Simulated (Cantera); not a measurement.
Input: 1 mol SiC, 0.023 mol CO2, 710 mol N2, equilibrated at 1452 °C and 1.00 bar.

Equilibrium computed with Cantera from the NASA thermochemical tables; the gas is ideal and each condensed phase is pure. Candidate condensed phases: C, Si, SiC, SiO2, Si2N2O, Si3N4; 34 gas species. Mutual solubility and eutectic melting of coexisting phases are not modelled. The numbers say what is thermodynamically allowed, not how fast it happens.

Base state: N2 1.000, CO 6.45e-5 (mole fractions); condensed: SiC(s) + Si3N4(s).

What changes in the equilibrium state with this change: temperature from 1452 °C to 1352 °C?


| species | before | after |
|---|---|---|
| N2 | 1.000 | 1.000 |
| CO | 6.45e-5 | 6.47e-5 |
| SiC(s), mol | 0.977 | 0 |
| Si3N4(s), mol | 0.00754 | 0.333 |
| C(graphite), mol | 0 | 0.977 |

What changes in the equilibrium state with this change: temperature from 1452 °C to 1302 °C?


| species | before | after |
|---|---|---|
| N2 | 1.000 | 1.000 |
| CO | 6.45e-5 | 6.48e-5 |
| SiC(s), mol | 0.977 | 0 |
| Si3N4(s), mol | 0.00754 | 0.333 |
| C(graphite), mol | 0 | 0.977 |
